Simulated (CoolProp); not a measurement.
The fluid at 298.15 K and 1.23 MPa expands adiabatically to 0.321 MPa with isentropic efficiency 0.85. The same conditions are run with several fluids, on thermodynamics alone (safety and materials aside).

The numbers come from the reference Helmholtz-energy equation of state of each fluid (R1123: Akasaka 2020; nitrous oxide: Lemmon 2006; ethylene: Smukala 2000; hydrogen chloride: Thol 2018; nitrogen: Span 2000) in CoolProp.

Q: Rank R1123, nitrous oxide, ethylene, hydrogen chloride, nitrogen by work (kJ/kg), highest first.

A: nitrogen (83.4), ethylene (82.4), hydrogen chloride (60.0), nitrous oxide (52.0), R1123 (27.9)

```csv
fluid,final temperature (K),final density (kg/m³)
R1123,250.8,13.5
nitrous oxide,228.0,7.78
ethylene,231.9,4.87
hydrogen chloride,215.3,6.95
nitrogen,216.6,5.02
```
